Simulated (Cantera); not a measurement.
Predominance diagram of Ti at 1225 K against the partial pressures of O2 and N2 (log10, bar). Cantera with NASA thermochemical tables; ideal gases at 1 bar, condensed phases pure. Candidates: Ti(β), TiN(s), TiO(s), TiO2(rutile), Ti2O3(s), Ti3O5(s), Ti4O7(s). Only these pure phases compete in this equilibrium. TiN, TiO: taken at fixed stoichiometry. Not in the tables: Magnéli phases beyond Ti4O7, Ti2N.

Q: Which phase is stable at these pairs, and which metal-bearing vapour leads over it? (-2.6, -1.3); (-2.6, -14.1); (-7.9, -7.7); (-2.6, 0); (0, -15.4); (-9.2, 0); (-1.3, -12.9)

A: 
```csv
log p(O2),log p(N2),phase,chief vapour,log p (bar)
-2.6,-1.3,TiO2(rutile),TiO2,-16.8
-2.6,-14.1,TiO2(rutile),TiO2,-16.8
-7.9,-7.7,TiO2(rutile),TiO2,-16.8
-2.6,0,TiO2(rutile),TiO2,-16.8
0,-15.4,TiO2(rutile),TiO2,-16.8
-9.2,0,TiO2(rutile),TiO2,-16.8
-1.3,-12.9,TiO2(rutile),TiO2,-16.8
```
